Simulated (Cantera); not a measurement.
Charge: 1 mol TiN, 7.8 mol Cl₂, a varied amount of H₂, held at 13.3 mbar.

Cantera equilibrium calculation (NASA polynomials, part measured and part estimated; ideal gas, pure solids and liquids). Candidate condensed phases: NH₄Cl, Ti, TiCl₂, TiCl₃, TiCl₄, TiN; 17 gas species. The tables' values for TiCl₂ are old estimates. TiN: taken at fixed stoichiometry. Equilibrium is a limit: real reactors are often held back by kinetics, nucleation or transport.

Stable condensed phases, one row left out:

```
T in K \ n(H₂) in mol
         0.57 0.83  1.2  1.8  2.6  3.8  5.5    8   12   17   25   36
   2073     A    A    A    A    A    A    A    A    A    A    A    A
   1998     A    A    A    A    A    A    A    A    A    A    A    A
   1923     A    A    A    A    A    A    A    A    A    A    A    A
   1848     A    A    A    A    A    A    A    A    A    A    A    A
   1773     A    A    A    A    A    A    A    A    A    A    A    A
   1698     A    A    A    A    A    A    A    A    A    A    A    A
   1623     A    A    A    A    A    A    A    A    A    A    A    B
   1548     A    A    A    A    A    A    A    A    A    A    A    B
   1398     A    A    A    A    A    A    A    A    A    A    B    B
   1323     A    A    A    A    A    A    A    A    A    A    B    B
   1248     A    A    A    A    A    A    A    A    A    A    B    B
```

A: gas only; B: TiN.

Problem. Give the row for 1473 K.

Solution. 0.57: gas only; 0.83: gas only; 1.2: gas only; 1.8: gas only; 2.6: gas only; 3.8: gas only; 5.5: gas only; 8: gas only; 12: gas only; 17: gas only; 25: gas only; 36: TiN.
